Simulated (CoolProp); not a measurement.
A simple Rankine cycle with CF3OCH3 (HFE-143m): condensing at 290.15 K, boiler at 1.63 MPa, turbine inlet 341 K, turbine efficiency 0.9, pump efficiency 0.7, no recuperator. Each further row changes one setting.

Computed with CoolProp (reference Helmholtz-energy equation of state, Akasaka 2012).

```csv
case,thermal efficiency (%),net work (kJ/kg),heat in (kJ/kg),turbine exit temperature (K),volume ratio over the turbine
as stated,10.6,22.5,211,…,3.91
turbine inlet 361 K,10.8,25.8,238,316.8,3.73
condensing temperature 282.15 K,…,…,223,286.4,5.04
boiler pressure 1.14 MPa,8.2,18.4,224,310.3,2.56
turbine efficiency 0.8,9.4,19.8,211,296.6,…
```

Task: Complete the blanks.

Result: 
- as stated, turbine exit temperature (K): 294.1
- condensing temperature 282.15 K, thermal efficiency (%): 12.2
- condensing temperature 282.15 K, net work (kJ/kg): 27.3
- turbine efficiency 0.8, volume ratio over the turbine: 3.97
